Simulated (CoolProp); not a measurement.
A single-stage vapour-compression cycle with the fluid: evaporating at 274.15 K (dew point), condensing at 337.15 K (bubble point), superheat 10 K, subcooling 5 K, compressor efficiency 0.65, no pressure losses. The same conditions are run with several fluids, on thermodynamics alone (safety and materials aside).

Values from CoolProp's reference Helmholtz-energy equation of state of each fluid (vinyl chloride: Thol 2022; R124: de Vries 1995; n-perfluoropentane: Gao 2022; isopentane: Lemmon 2006; chloromethane (R40): Thol 2014; R407C: Lemmon 2003). Blends and air are pseudo-pure fits.

Rank vinyl chloride, R124, n-perfluoropentane, isopentane, chloromethane (R40), R407C by cooling COP, highest first.

vinyl chloride (2.30), chloromethane (R40) (2.24), isopentane (2.21), R124 (2.07), R407C (1.72), n-perfluoropentane (1.67)

```
fluid                pressure ratio  discharge temperature (K)  refrigerating effect (kJ/kg)  volumetric capacity (kJ/m³)
-------------------  --------------  -------------------------  ----------------------------  ---------------------------
vinyl chloride                 6.09                      412.7                           262                         1290
R124                           6.48                      360.3                           100                         1030
n-perfluoropentane             9.85                      337.1                          44.9                          176
isopentane                     8.44                      352.7                           245                          275
chloromethane (R40)            5.81                      447.6                           315                         1920
R407C                          6.32                      388.6                           127                         2440
```

The compression ends wet for: n-perfluoropentane.
